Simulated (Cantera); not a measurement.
A Cantera script and its output.

```python
import numpy as np
import cantera as ct

gas = ct.Solution("gri30.yaml")
gas.TPX = 575, 30000, {'C2H6': 1, 'O2': 3.54, 'N2': 13.3}
inlet = ct.Reservoir(gas, clone=True)
gas.equilibrate("HP")  # start burning
reactor = ct.IdealGasConstPressureReactor(gas, energy="on", clone=False)
exhaust = ct.Reservoir(gas, clone=True)
tau = [0.022, 0.0099, 0.0046, 0.0021, 0.00096, 0.00044, 0.0002, 9.3e-05, 4.3e-05, 2e-05, 8.9e-06][0]
for a, b in ((inlet, reactor), (reactor, exhaust)):
    ct.MassFlowController(a, b, mdot=lambda t: reactor.mass / tau)
net = ct.ReactorNet([reactor])
show = ['C2H6', 'O2', 'CO', 'H', 'O']

rows = []
print(f"{'tau/s':>10s}{'T/K':>9s}" + "".join(f"{s:>11s}" for s in show))
for tau in [0.022, 0.0099, 0.0046, 0.0021, 0.00096, 0.00044, 0.0002, 9.3e-05, 4.3e-05, 2e-05, 8.9e-06]:
    net.initial_time = 0.0
    net.advance(30 * tau)
    before = gas.X
    net.advance(40 * tau)
    drift = np.max(np.abs(gas.X - before) / (gas.X + 1e-9))
    rows.append([gas.T, *gas[show].X, drift])
    print(f"{tau:10.3e}{gas.T:9.1f}" + "".join(f"{x:11.3e}" for x in gas[show].X))
```

Output:

```
     tau/s      T/K       C2H6         O2         CO          H          O
 2.200e-02   2207.6  1.406e-06  1.873e-02  2.924e-02  4.746e-03  3.097e-03
 9.900e-03   2150.9  2.996e-06  2.100e-02  3.222e-02  6.596e-03  4.061e-03
 4.600e-03   2095.5  6.164e-06  2.307e-02  3.482e-02  8.659e-03  5.031e-03
 2.100e-03   2042.7  1.305e-05  2.509e-02  3.726e-02  1.073e-02  5.904e-03
 9.600e-04   1996.6  2.848e-05  2.727e-02  3.995e-02  1.230e-02  6.450e-03
 4.400e-04   1954.5  6.614e-05  3.040e-02  4.401e-02  1.277e-02  6.402e-03
 2.000e-04   1898.6  1.848e-04  3.711e-02  5.239e-02  1.123e-02  5.168e-03
 9.300e-05    575.0  5.605e-02  1.984e-01 -1.142e-15 -1.320e-27 -8.283e-29
 4.300e-05    575.0  5.605e-02  1.984e-01 -7.549e-19  4.559e-29  8.481e-32
 2.000e-05    575.0  5.605e-02  1.984e-01 -4.769e-20  3.760e-29  7.916e-32
 8.900e-06    575.0  5.605e-02  1.984e-01 -3.012e-21  2.618e-29  3.310e-32
```

Model: GRI-Mech 3.0 (53 species, 325 reactions), integrated in Cantera.
